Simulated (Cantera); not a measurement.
A Cantera script and its output.

```python
import numpy as np
import cantera as ct

gas = ct.Solution("gri30.yaml")


def delay(T, t_max=10):
    gas.TPX = T, 100000, {'CH3OH': 1, 'O2': 1.36, 'N2': 5.13}
    reactor = ct.IdealGasReactor(gas, clone=False)
    net = ct.ReactorNet([reactor])
    net.rtol, net.atol = 1e-8, 1e-16
    while net.time < t_max:
        t_old, T_old = net.time, reactor.T
        net.step()
        if reactor.T > T + 400:  # ignition: a rise of 400 K
            return t_old + (T + 400 - T_old) / (reactor.T - T_old) * (net.time - t_old)
    return np.nan


taus = []
for T in [1100, 1175, 1250, 1325, 1400]:
    taus.append(delay(T))
    print(f"T0 = {T:6g} K   tau = {taus[-1]:.4e} s")

# d ln(tau) / d ln(k), from doubling and halving each rate constant
T, sens = 1100, []
for i in range(gas.n_reactions):
    gas.set_multiplier(2.0, i)
    up = delay(T)
    gas.set_multiplier(0.5, i)
    down = delay(T)
    gas.set_multiplier(1.0, i)
    sens.append((np.log(up / down) / np.log(4.0), gas.reaction(i).equation))
sens.sort(key=lambda x: -abs(x[0]))
print(f"sensitivities at {T} K")
for s, eq in sens[:10]:
    print(f"{s:8.3f}  {eq}")
```

Output:

```
T0 =   1100 K   tau = 5.5978e-02 s
T0 =   1175 K   tau = 1.3900e-02 s
T0 =   1250 K   tau = 4.1214e-03 s
T0 =   1325 K   tau = 1.4242e-03 s
T0 =   1400 K   tau = 5.6292e-04 s
sensitivities at 1100 K
  -0.325  2 OH (+M) <=> H2O2 (+M)
  -0.232  CH2O + HO2 <=> H2O2 + HCO
  -0.176  CH3 + OH (+M) <=> CH3OH (+M)
  -0.138  CH2(S) + H2O (+M) <=> CH3OH (+M)
  -0.082  CH2O + O2 <=> HCO + HO2
   0.060  CH3OH + H <=> CH2OH + H2
  -0.059  H + O2 <=> O + OH
  -0.056  CH3OH + OH <=> CH3O + H2O
  -0.049  CH2O + H (+M) <=> CH3O (+M)
   0.049  CH3O + O2 <=> CH2O + HO2
```

Computed with Cantera and GRI-Mech 3.0 (53 species, 325 reactions). GRI-Mech 3.0 was tuned for natural gas; its chemistry of methanol as a main component is partial and can be far from experiment.
